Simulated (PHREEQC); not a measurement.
**Nickel, zinc or cadmium bath (model solution)**

Make-up at 25 °C: 0.072 mol NiCl2, 0.0012 mol NaCl and 0.045 mol FeSO4 per kg of water. Closed to the air; pH follows from the charge balance.

All values are PHREEQC results (ion-association model, wateq4f.dat), not measurements.

Problem. Give the saturation index SI = log(IAP/K) of Halite (NaCl), Ni(OH)2 (Ni(OH)2), Melanterite (FeSO4:7H2O), Morenosite (NiSO4:7H2O), before anything precipitates. Which could form?

Solution. Halite -5.68; Ni(OH)2 -1.16; Melanterite -2.07; Morenosite -1.75. All of them are undersaturated. (pH 5.73.)

A positive SI says that a solid can form, not how fast.
